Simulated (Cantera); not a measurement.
Feed: 1 mol acetone, 0.026 mol O2, 1.8 mol N2, 0.03 mol H2O, at 1052 °C and 13.0 Pa.

Equilibrium computed with Cantera from the NASA thermochemical tables; the gas is ideal and each condensed phase is pure. Candidate condensed phases: C, C6H6, C7H8, C8H18, H2O; 136 gas species. The feed counts by its element totals alone. Rates play no part.

Base state: H2 0.512, N2 0.304, CO 0.183, HCN 0.000103, H 0.000103 (mole fractions); condensed: C(graphite).

What changes in the equilibrium state with this change: temperature from 1052 °C to 2527 °C?


```
species             before     after
----------------  --------  --------
H                 0.000103     0.605
N2                   0.304     0.174
CO                   0.183     0.111
H2                   0.512   0.00711
C3                   <1e-9    0.0429
C                    <1e-9    0.0284
CN                   <1e-9    0.0195
C2                   <1e-9   0.00746
C2H                  <1e-9  0.000802
C(graphite), mol      1.92         0
```

What changes in the equilibrium state with this change: temperature from 1052 °C to 252 °C?


| species | before | after |
|---|---|---|
| H2 | 0.512 | 0.443 |
| N2 | 0.304 | 0.363 |
| H2O | 8.77e-8 | 0.117 |
| CO | 0.183 | 0.00214 |
| CO2 | 1.68e-8 | 0.0493 |
| CH4 | 2.29e-7 | 0.0252 |
| HCN | 0.000103 | <1e-9 |
| H | 0.000103 | <1e-9 |
| C(graphite), mol | 1.92 | 2.62 |
